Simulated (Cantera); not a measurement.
Input: 1 mol SiC, 0.02 mol N₂O, a varied amount of N₂, at 133 Pa.

These are equilibrium values from Cantera (NASA tables, ideal gas, pure condensed phases), not measurements of a reactor. Candidate condensed phases: C, Si, SiC, SiO₂, Si₂N₂O, Si₃N₄; 34 gas species. Mutual solubility and eutectic melting of coexisting phases are not modelled. Rates play no part.

**Question.** What condenses at these points (T in °C, n(N₂) in mol): (1050, 91); (650, 320); (750, 190); (850, 190); (1350, 410); (1850, 320); (1650, 150); (1050, 190)?

**Answer.** 
```json
[
 {"T (°C)": "1050", "n(N₂) in mol": "91", "condensed phases": "SiC + Si₂N₂O", "Si condensed (%)": "100.0"},
 {"T (°C)": "650", "n(N₂) in mol": "320", "condensed phases": "C + Si₂N₂O + Si₃N₄", "Si condensed (%)": "100.0"},
 {"T (°C)": "750", "n(N₂) in mol": "190", "condensed phases": "C + Si₂N₂O + Si₃N₄", "Si condensed (%)": "100.0"},
 {"T (°C)": "850", "n(N₂) in mol": "190", "condensed phases": "C + Si₂N₂O + Si₃N₄", "Si condensed (%)": "100.0"},
 {"T (°C)": "1350", "n(N₂) in mol": "410", "condensed phases": "SiC", "Si condensed (%)": "98.6"},
 {"T (°C)": "1850", "n(N₂) in mol": "320", "condensed phases": "C", "Si condensed (%)": "0.0"},
 {"T (°C)": "1650", "n(N₂) in mol": "150", "condensed phases": "C + SiC", "Si condensed (%)": "91.6"},
 {"T (°C)": "1050", "n(N₂) in mol": "190", "condensed phases": "SiC + Si₂N₂O + Si₃N₄", "Si condensed (%)": "100.0"}
]
```
